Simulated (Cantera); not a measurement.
Feed: 1 mol SiC, 0.066 mol CO₂, 2 mol N₂, at 1302 °C and 1.33 mbar.

Cantera equilibrium calculation (NASA polynomials, part measured and part estimated; ideal gas, pure solids and liquids). Candidate condensed phases: C, Si, SiC, SiO₂, Si₂N₂O, Si₃N₄; 34 gas species. Mutual solubility and eutectic melting of coexisting phases are not modelled. Equilibrium is a limit: real reactors are often held back by kinetics, nucleation or transport.

Base state: N₂ 0.943, CO 0.0496, SiO 0.00766 (mole fractions); condensed: SiC(s) + Si₂N₂O(s).

**Question.** What changes in the equilibrium state with this change: SiC replaced by Si?

**Answer.** 
```json
[
 {"species": "N₂", "before": "0.943", "after": "0.997"},
 {"species": "SiO", "before": "0.00766", "after": "0.00193"},
 {"species": "CO", "before": "0.0496", "after": "0.000889"},
 {"species": "Si", "before": "3.17e-6", "after": "1.19e-5"},
 {"species": "SiC(s), mol", "before": "0.961", "after": "0.0647"},
 {"species": "Si₂N₂O(s), mol", "before": "0.0112", "after": "0.128"},
 {"species": "Si₃N₄(s), mol", "before": "0", "after": "0.226"}
]
```

**Question.** What changes in the equilibrium state with this change: temperature from 1302 °C to 1152 °C?

**Answer.** 
```tsv
species	before	after
N₂	0.943	0.947
CO	0.0496	0.0526
SiO	0.00766	0.000114
SiC(s), mol	0.961	0.956
Si₂N₂O(s), mol	0.0112	0.0218
```
N₂ is the only nitrogen source here; it is nearly inert below about 1500 K, so the nitride shown seldom forms there in practice.

**Question.** What changes in the equilibrium state with this change: SiC replaced by Si₃N₄?

**Answer.** 
```tsv
species	before	after
N₂	0.943	0.997
SiO	0.00766	0.00193
CO	0.0496	0.000889
Si	3.17e-6	1.19e-5
SiC(s), mol	0.961	0.0641
Si₂N₂O(s), mol	0.0112	0.126
Si₃N₄(s), mol	0	0.893
```
